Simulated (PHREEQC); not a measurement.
# Metal-bearing waste water: an equilibrium model

Solution (25 °C): 0.0079 mol/kgw FeCl3, 0.0081 mol/kgw MgSO4, 0.0053 mol/kgw NaHCO3 and 3.8e-05 mol/kgw NaCl. Closed to the air; pH follows from the charge balance.

Computed with PHREEQC (ion-association model, phreeqc.dat).

### Question
Give the saturation index SI = log(IAP/K) of Fe(OH)3(a) (Fe(OH)3), Goethite (FeOOH), Hematite (Fe2O3), before anything precipitates. Which could form?

### Answer
Fe(OH)3(a) +0.71; Goethite +6.60; Hematite +15.21. Supersaturated: Fe(OH)3(a), Goethite, Hematite. (pH 3.22.)

A positive SI says that a solid can form, not how fast.
